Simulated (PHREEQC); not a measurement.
**Brine: speciation**

Dissolve 0.156 mol/kgw Na2SO4, 0.174 mol/kgw SrCl2 and 0.146 mol/kgw MgCl2 at 25 °C. Closed to the air; pH follows from the charge balance.

All values are PHREEQC results (Pitzer model, pitzer.dat), not measurements.

Precipitation was switched off in this run.

Task: What activity of water, density, osmotic coefficient does the model give?

Result: activity of water 0.979; density 1.050 g/cm³; osmotic coefficient 0.839.

The solution is supersaturated, for example in Celestite, so a real one may precipitate; this is no full list.
